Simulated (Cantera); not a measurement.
Cantera with NASA thermochemical tables; ideal gases at 1 bar, condensed phases pure. Values are per mole of reaction as written; species without (g) are pure solids or liquids, kept so even where they would boil at 1 bar. NbO: taken at fixed stoichiometry.

### Question
Between 1823 and 2823 K, where is each reaction favourable under standard conditions?
- 8 NbO + 3 N2O(g) + 9 H2O(g) = 4 Nb2O5 + 6 NH3(g)

### Answer
- 8 NbO + 3 N2O(g) + 9 H2O(g) = 4 Nb2O5 + 6 NH3(g): ΔG° is -824 kJ at 1823 K and -19 kJ at 2823 K; it stays negative (K > 1). ΔH° is -2486 kJ and ΔS° -874 J/K at 2823 K.
